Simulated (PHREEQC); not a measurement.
0.82 g of hydrous ferric oxide (600 m²/g; 0.2 weak and 0.005 strong sites per Fe, Dzombak-Morel constants, diffuse double layer) in 1 kg of water with 0.3 mol/kgw of an inert sodium salt and 0.0014 mol NaAsO2 and 7.9e-05 mol CaCl2, at 25 °C; the pH is set by adding NaOH or the inert anion's acid. The system is closed to oxygen. No CO2 enters from the air. Precipitation was switched off in this run.

The series has 17 steps of pH, from 4 to 12.

The numbers come from PHREEQC with the ion-association model, wateq4f.dat.

Question: Near which pH is half of the As sorbed, and on which side is more sorbed?

Answer: Near pH 10.8, with more sorbed at lower pH.

Question: Near which pH is half of the Ca sorbed, and on which side is more sorbed?

Answer: Near pH 9.0, with more sorbed at higher pH.

Species that the database lacks are ignored.
